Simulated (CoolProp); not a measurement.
The fluid at 358.05 K and 0.183 MPa flows at 20 m/s in a round tube of 12.7 mm bore and 1.5 µm roughness, fully developed (64/Re and Nu = 3.66 if laminar; Colebrook and Gnielinski if turbulent). The same conditions are run with several fluids, on thermodynamics alone (safety and materials aside).

Values from CoolProp's reference Helmholtz-energy equation of state of each fluid (ethylbenzene: Zhou 2012; n-heptane: Span 2003; toluene: Lemmon 2006; benzene: Thol 2012; n-dodecane: Lemmon 2004).

```json
[
 {"fluid": "ethylbenzene", "Reynolds number": "596000", "Darcy friction factor": "0.0144", "pressure drop (Pa/m)": "183000", "heat-transfer coefficient (W/(m² K))": "25400", "mass flow (kg/h)": "7380"},
 {"fluid": "n-heptane", "Reynolds number": "719000", "Darcy friction factor": "0.0141", "pressure drop (Pa/m)": "139000", "heat-transfer coefficient (W/(m² K))": "26500", "mass flow (kg/h)": "5720"},
 {"fluid": "toluene", "Reynolds number": "672000", "Darcy friction factor": "0.0142", "pressure drop (Pa/m)": "180000", "heat-transfer coefficient (W/(m² K))": "26500", "mass flow (kg/h)": "7340"},
 {"fluid": "benzene", "Reynolds number": "673000", "Darcy friction factor": "0.0142", "pressure drop (Pa/m)": "180000", "heat-transfer coefficient (W/(m² K))": "27700", "mass flow (kg/h)": "7370"},
 {"fluid": "n-dodecane", "Reynolds number": "299000", "Darcy friction factor": "0.0156", "pressure drop (Pa/m)": "172000", "heat-transfer coefficient (W/(m² K))": "19700", "mass flow (kg/h)": "6400"}
]
```

Transport values come from each fluid's own correlations; those of ethylbenzene are estimates that may be off by 10 % or more.
